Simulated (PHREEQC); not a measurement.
**Alkaline etch or developer**

Make-up at 25 °C: 14 mmol/kgw NaOH, 0.0045 mmol/kgw H4SiO4 and 0.77 mmol/kgw K3PO4. Closed to the air; pH follows from the charge balance.

Model: ion-association model, wateq4f.dat, run in PHREEQC.

Problem. Give the saturation index SI = log(IAP/K) of SiO2(a) (SiO2), Chalcedony (SiO2), before anything precipitates. Which could form?

Solution. SiO2(a) -5.01; Chalcedony -4.17. All of them are undersaturated. (pH 12.10.)

H3PO4, which wateq4f.dat lacks, is added to it with the constant of phreeqc.dat.
